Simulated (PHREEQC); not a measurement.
0.014 mol of Pyrite (FeS2) reacts with 1 kg of water holding 0.00023 mol/kgw NaOH and 0.00025 mol/kgw KCl at 25 °C by the database's rate law, with log area 0.7 (m² per mol), exponents 0.67, 0.5 (O2) and -0.11 (H+). Oxygen alone is held at its pressure in air (log pO2 = -0.68). No CO2 enters from the air. Precipitation was switched off in this run.

All values are PHREEQC results (ion-association model, phreeqc.dat), not measurements.

Problem. Predict pH, dissolved Fe (mol/kgw), dissolved S (mol/kgw) at time (s) = 100000, 150000, 200000, 650000, 750000.

Solution. 
```tsv
time (s)	pH	dissolved Fe (mol/kgw)	dissolved S (mol/kgw)
100000	10.24	1.00e-5	2.00e-5
150000	10.18	1.49e-5	2.98e-5
200000	10.11	1.97e-5	3.95e-5
650000	8.16	5.62e-5	0.000112
750000	7.33	6.14e-5	0.000123
```

Along this series the solution becomes supersaturated in solids that the run did not let form, among them Fe(OH)3(a), Jarosite-K.
